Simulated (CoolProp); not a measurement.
The fluid at 293.15 K and 0.918 MPa is throttled through a valve to 0.525 MPa with no heat exchange. The same conditions are run with several fluids, on thermodynamics alone (safety and materials aside).

Model: reference Helmholtz-energy equation of state of each fluid (R1336mzz(Z): McLinden 2020; n-heptane: Span 2003; R1234yf: Lemmon 2022; decamethylcyclopentasiloxane (D5): Thol 2019; ethanol: Schroeder 2014), in CoolProp.

```csv
fluid,temperature change (K),final phase,final density (kg/m³)
R1336mzz(Z),+0.1,liquid,?
n-heptane,+0.2,liquid,?
R1234yf,-4.1,?,?
decamethylcyclopentasiloxane (D5),+0.2,liquid,960
ethanol,+0.1,liquid,790
```

Q: Some entries are withheld; supply them.

A: 
- R1336mzz(Z), final density (kg/m³): 1380
- n-heptane, final density (kg/m³): 684
- R1234yf, final phase: two-phase, vapour fraction 0.036
- R1234yf, final density (kg/m³): 474
